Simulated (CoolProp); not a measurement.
The fluid at 430.1 K and 0.992 MPa flows at 3.6 m/s in a round tube of 2 mm bore and 15 µm roughness, fully developed (64/Re and Nu = 3.66 if laminar; Colebrook and Gnielinski if turbulent). The same conditions are run with several fluids, on thermodynamics alone (safety and materials aside).

Computed with CoolProp (reference Helmholtz-energy equation of state of each fluid (water: Wagner 2002; m-xylene: Zhou 2012; n-dodecane: Lemmon 2004; benzene: Thol 2012; o-xylene: Zhou 2012)).

Q: Rank water, m-xylene, n-dodecane, benzene, o-xylene by Reynolds number, highest first.

A: water (37700), benzene (31500), m-xylene (27200), o-xylene (23800), n-dodecane (15000)

```csv
fluid,Darcy friction factor,pressure drop (Pa/m),heat-transfer coefficient (W/(m² K)),mass flow (kg/h)
water,0.0363,107000,59100,37.1
m-xylene,0.0370,88500,10500,30.1
n-dodecane,0.0387,81200,7900,26.3
benzene,0.0366,85600,11700,29.4
o-xylene,0.0373,91600,9920,30.9
```

Transport values come from each fluid's own correlations.
